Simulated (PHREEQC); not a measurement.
Dissolve 3.5 mol/kgw MgCl2 and 0.18 mol/kgw H3BO3 at 20 °C. Closed to the air; pH follows from the charge balance.

All values are PHREEQC results (Pitzer model, pitzer.dat), not measurements.

### Question
Give the saturation index SI = log(IAP/K) of Bischofite (MgCl2:6H2O), Boric_acid,s (B(OH)3), MgCl2_4H2O (MgCl2:4H2O), before anything precipitates. Which could form?

### Answer
Bischofite -1.79; Boric_acid,s -0.16; MgCl2_4H2O -3.83. All of them are undersaturated. (pH 2.49.)

In brines, pH and single-ion activities rest on the MacInnes convention.

A positive SI says that a solid can form, not how fast.
